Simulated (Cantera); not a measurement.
Charge: 1 mol Pb, 0.31 mol NH3, 40 mol CO, at 26000 Pa.

These are equilibrium values from Cantera (NASA tables, ideal gas, pure condensed phases), not measurements of a reactor. Candidate condensed phases: C, C6H6, C7H8, C8H18, H2O, Pb, PbO, PbO2, Pb3O4; 139 gas species. The numbers say what is thermodynamically allowed, not how fast it happens.

Task: At 1427 °C, list the 6 most abundant gas species with their mole fractions, and the condensed phases.

Result: CO 0.961, Pb 0.0240, H2 0.0111, N2 0.00371, CO2 3.39e-5, H 3.05e-5. Condensed: gas only.
